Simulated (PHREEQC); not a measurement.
PHREEQC input (Pitzer model, pitzer.dat):

```
SOLUTION 1
  temp 25
  units mol/kgw
  pH 7 charge
  Br 2.1
  Li 2.1
  S(6) 0.37
  Na 0.74
END
```

Output (species under 1e-12 mol/kgw left out):

```
Initial solution 1.

-----------------------------Solution composition------------------------------

	Elements           Molality       Moles

	Br                2.100e+00   2.100e+00
	Li                2.100e+00   2.100e+00
	Na                7.400e-01   7.400e-01
	S(6)              3.700e-01   3.700e-01

----------------------------Description of solution----------------------------

                                       pH  =   6.945      Charge balance
                                       pe  =   4.000
    Specific Conductance (µS/cm,  25°C)  = 135812
                        Density (g/cm³)  =   1.15825
                               Volume (L)  =   1.06620
                        Activity of water  =   0.895
                 Ionic strength (mol/kgw)  =   3.210e+00
                       Mass of water (kg)  =   1.000e+00
                 Total alkalinity (eq/kg)  =   6.194e-18
                       Temperature (°C)  =  25.00
                  Electrical balance (eq)  =   4.274e-14
 Percent error, 100*(Cat-|An|)/(Cat+|An|)  =   0.00
                               Iterations  =  12
                         Gamma iterations  =   5
                      Osmotic coefficient  =   1.16331
                         Density of water  =   0.99704
                                  Total H  = 1.110124e+02
                                  Total O  = 5.698622e+01

----------------------------Distribution of species----------------------------

                                                    MacInnes  MacInnes
                                MacInnes       Log       Log       Log    mole V
   Species          Molality    Activity  Molality  Activity     Gamma  cm³/mol

   OH-             3.792e-07   7.970e-08    -6.421    -7.099    -0.677      1.05
   H+              6.273e-08   1.136e-07    -7.203    -6.945     0.258      0.00
   H2O             5.551e+01   8.947e-01     1.744    -0.048     0.000     18.07
Br            2.100e+00
   Br-             2.100e+00   1.320e+00     0.322     0.121    -0.201     25.91
Li            2.100e+00
   Li+             2.100e+00   3.697e+00     0.322     0.568     0.246     -0.07
Na            7.400e-01
   Na+             7.400e-01   8.366e-01    -0.131    -0.077     0.053      0.54
S(6)          3.700e-01
   SO4-2           3.700e-01   6.977e-03    -0.432    -2.156    -1.725     23.14
   HSO4-           3.165e-07   7.551e-08    -6.500    -7.122    -0.622     41.66

------------------------------Saturation indices-------------------------------

  Phase               SI** log IAP   log K(298 K,   1 atm)

  H2O(g)           -1.55     -0.05    1.50  H2O
  Mirabilite       -1.55     -2.79   -1.24  Na2SO4:10H2O
  Thenardite       -2.01     -2.31   -0.30  Na2SO4

**For a gas, SI = log10(fugacity). Fugacity = pressure * phi / 1 atm.
  For ideal gases, phi = 1.
```

This is a speciation only: nothing precipitates in the calculation. Rows of some solids may be left out of the saturation table. The pe isn't typed and stays at its default of 4, so the indices of metals, sulfur and redox gases mean little.
